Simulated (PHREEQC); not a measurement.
Part of a PHREEQC output (ion-association model, wateq4f.dat) (species under 1e-09 mol/kgw left out):

```
Initial solution 1.

-----------------------------Solution composition------------------------------

	Elements           Molality       Moles

	Cl                4.800e-05   4.800e-05
	F                 1.665e-01   1.665e-01
	N(-3)             9.030e-03   9.030e-03
	Si                4.200e-03   4.200e-03

----------------------------Description of solution----------------------------

                                       pH  =   2.058      Charge balance
                                       pe  =   4.000
                        Activity of water  =   0.998
                 Ionic strength (mol/kgw)  =   2.313e-02
                       Mass of water (kg)  =   1.000e+00
                 Total alkalinity (eq/kg)  =  -1.575e-01
                       Temperature (°C)  =  25.00
                  Electrical balance (eq)  =  -1.388e-17
 Percent error, 100*(Cat-|An|)/(Cat+|An|)  =  -0.00
                               Iterations  =  19
                                  Total H  = 1.111892e+02
                                  Total O  = 5.550622e+01

----------------------------Distribution of species----------------------------

                                               Log       Log       Log    mole V
   Species          Molality    Activity  Molality  Activity     Gamma  cm³/mol

   H+              9.897e-03   8.750e-03    -2.005    -2.058    -0.054      0.00
   H2O             5.551e+01   9.976e-01     1.744    -0.001     0.000     18.07
Cl            4.800e-05
   Cl-             4.800e-05   4.126e-05    -4.319    -4.384    -0.066     (0)
F             1.665e-01
   HF              8.777e-02   8.824e-02    -1.057    -1.054     0.002     (0)
   H2F2            2.018e-02   2.029e-02    -1.695    -1.693     0.002     (0)
   F-              7.828e-03   6.724e-03    -2.106    -2.172    -0.066     (0)
   SiF6-2          4.200e-03   2.371e-03    -2.377    -2.625    -0.248     (0)
   HF2-            2.650e-03   2.277e-03    -2.577    -2.643    -0.066     (0)
N(-3)         9.030e-03
   NH4+            9.030e-03   7.797e-03    -2.044    -2.108    -0.064     (0)
Si            4.200e-03
   SiF6-2          4.200e-03   2.371e-03    -2.377    -2.625    -0.248     (0)

------------------------------Saturation indices-------------------------------

  Phase               SI** log IAP   log K(298 K,   1 atm)

  Chalcedony       -7.99    -11.54   -3.55  SiO2
  Cristobalite     -7.95    -11.54   -3.59  SiO2
  H2(g)           -12.12    -15.27   -3.15  H2
  H2O(g)           -1.51     -0.00    1.51  H2O
  NH3(g)          -11.06     -9.29    1.77  NH3
  O2(g)           -58.96    -61.85   -2.89  O2
  Quartz           -7.56    -11.54   -3.98  SiO2
  Silicagel        -8.52    -11.54   -3.02  SiO2
  SiO2(a)          -8.83    -11.54   -2.71  SiO2

**For a gas, SI = log10(fugacity). Fugacity = pressure * phi / 1 atm.
  For ideal gases, phi = 1.
```

Q: What share of the F does its main species hold, and what mean charge does dissolved F carry?

A: HF holds 53 % of the F; over all its species the charge per F is -0.11.

Precipitation was switched off in this run. Species that the database lacks are ignored. wateq4f.dat counts part of the HF as a dimer, H2F2, which phreeqc.dat doesn't know; its constant is uncertain. SiF6-2 is the database's only silicon fluoride. Rows of some solids may be left out of the saturation table. The pe isn't typed and stays at its default of 4, so the indices of metals, sulfur and redox gases mean little.
